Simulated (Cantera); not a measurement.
Source: NASA polynomial tables (part measured, part estimated), evaluated in Cantera. Values are per mole of reaction as written; species without (g) are pure solids or liquids, kept so even where they would boil at 1 bar.

6 H2O(g) + 7 CrN → 4 NH3(g) + 7 Cr + 3 NO2(g)

```
T (K)    ΔH° (kJ)   ΔS° (J/K)    ΔG° (kJ)     log10 K
-----  ----------  ----------  ----------  ----------
300        2190.6       262.6      2111.8     -367.69
1048       2150.5       180.0      1961.9      -97.78
1098   (withheld)  (withheld)  (withheld)  (withheld)
1148       2150.3       179.7      1944.0      -88.45
1198       2150.5       179.9      1935.0      -84.37
1248       2151.1       180.4      1926.0      -80.61
1298       2151.8       181.0      1916.9      -77.14
1348   (withheld)  (withheld)  (withheld)  (withheld)
1398       2154.2       182.8      1898.7      -70.94
```

Some entries are withheld; supply them.


- 1098, ΔH° (kJ): 2150.3
- 1098, ΔS° (J/K): 179.7
- 1098, ΔG° (kJ): 1952.9
- 1098, log10 K: -92.90
- 1348, ΔH° (kJ): 2152.9
- 1348, ΔS° (J/K): 181.8
- 1348, ΔG° (kJ): 1907.8
- 1348, log10 K: -73.93
